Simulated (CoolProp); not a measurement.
A single-stage vapour-compression cycle with the fluid: evaporating at 242.15 K (dew point), condensing at 276.15 K (bubble point), superheat 5 K, subcooling 8 K, compressor efficiency 0.8, no pressure losses. The same conditions are run with several fluids, on thermodynamics alone (safety and materials aside).

Values from CoolProp's reference Helmholtz-energy equation of state of each fluid (nitrous oxide: Lemmon 2006; R142b: Lemmon 2006; sulfur dioxide: Gao 2016; ethane: Bücker 2006; R1234yf: Lemmon 2022; R245fa: Akasaka 2015).

```csv
fluid,cooling COP,pressure ratio,discharge temperature (K),refrigerating effect (kJ/kg),volumetric capacity (kJ/m³)
nitrous oxide,4.66,2.64,321.4,250,7970
R142b,5.32,(withheld),299.5,207,393
sulfur dioxide,5.04,4.87,366.9,375,427
ethane,4.67,2.48,303.2,321,(withheld)
R1234yf,5.23,(withheld),287.5,153,838
R245fa,5.34,5.87,293.1,192,131
```

Question: What belongs in the gaps?

Answer: 
- R142b, pressure ratio: 4.25
- ethane, volumetric capacity (kJ/m³): 5770
- R1234yf, pressure ratio: 3.69
